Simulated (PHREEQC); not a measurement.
0.45 g of hydrous ferric oxide (600 m²/g; 0.2 weak and 0.005 strong sites per Fe, Dzombak-Morel constants, diffuse double layer) in 1 kg of water with 0.1 mol/kgw of an inert sodium salt and 3.9e-05 mol/kgw Ag2SO4, 0.0029 mol/kgw MnCl2 and 0.00042 mol/kgw CdCl2, at 25 °C; the pH is set by adding NaOH or the inert anion's acid. No oxygen is let in. CO2 from the air is kept out. Nothing may precipitate in this run.

Model: ion-association model, wateq4f.dat, run in PHREEQC.

```
pH    S sorbed (%)  Ag sorbed (%)  Mn sorbed (%)  Cd sorbed (%)  surface charge σ (C/m²)  surface potential ψ (mV)
----  ------------  -------------  -------------  -------------  -----------------------  ------------------------
4             98.2            0.0            0.0            0.0                    0.301                       141
4.38          97.5            0.0            0.0            0.1                    0.270                       135
5.12          92.2            0.1            0.1            0.8                    0.192                       118
5.5           84.1            0.2            0.3            1.9                    0.153                       107
5.88          68.6            0.1              …            2.8                    0.120                        95
6.62          28.7            0.2            2.4            8.1                    0.076                        73
7             19.3            0.3            5.5           15.8                    0.068                        68
7.38          14.7            0.4            9.0           23.7                    0.068                        68
8.12           5.7            0.7              …           33.1                    0.070                        70
8.5            2.7            0.7           15.1           34.8                    0.071                        70
8.88           1.2            0.8           15.7           35.2                    0.071                        70
9.62           0.2            0.8           16.5              …                    0.069                        69
10             0.1            0.9           17.2           26.6                    0.067                        68
```

Question: Some entries are withheld; supply them.

Answer: 
- 5.88, Mn sorbed (%): 0.6
- 8.12, Mn sorbed (%): 13.9
- 9.62, Cd sorbed (%): 31.7

Along this series the solution becomes supersaturated in solids that the run did not let form, among them Pyrochroite, Cd(OH)2, Cerargyrite.
